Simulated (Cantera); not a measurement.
**Dilute partial oxidation**

An isothermal, constant-pressure homogeneous reactor starts with C2H4 : O2 : N2 = 0.023 : 0.0054 : 1 (molar parts), equivalence ratio 13, at 1450 K and 1.00 bar.

Model: GRI-Mech 3.0 (53 species, 325 reactions), integrated in Cantera. GRI-Mech 3.0 was tuned for natural gas; its chemistry of ethylene as a main component is partial and can be far from experiment. GRI-Mech 3.0 stops at C3 and has no aromatics, soot or wall deposition, so with more carbon than oxygen in the feed, carbon stays in small species such as C2H2 where larger ones or solid carbon would form.

```
t (s)       x C2H4      x O2     x HCO     x CO2     x N2O     x CH4
--------  --------  --------  --------  --------  --------  --------
0.000200    0.0212   0.00492   2.65e-6   2.32e-6  2.66e-10   1.77e-5
0.000719   0.00987   0.00148   2.89e-7  0.000166   1.57e-9  0.000907
0.00258    0.00425  0.000555   2.06e-8  0.000214   1.53e-9   0.00151
0.00928    0.00121  0.000222   1.60e-9  0.000229   1.05e-9   0.00174
0.0334    0.000291   7.89e-5  1.97e-10  0.000237  4.46e-10   0.00181
0.120     0.000171   1.81e-5  4.17e-11  0.000244  6.90e-11   0.00183
0.431     0.000166   1.02e-6  2.07e-11  0.000253  1.91e-12   0.00182
1.55      0.000167  1.19e-10  1.99e-11  0.000275    <1e-12   0.00178
5.57      0.000170    <1e-12  2.06e-11  0.000306    <1e-12   0.00163
20.0      0.000177    <1e-12  2.27e-11  0.000271    <1e-12   0.00135
```
x: mole fraction; the columns are a selection and need not sum to one.

Equilibrium at this temperature and pressure: C2H4 4.11e-5, O2 <1e-12, HCO 3.13e-11, CO2 6.74e-10, N2O <1e-12, CH4 0.000363 (gas phase only).
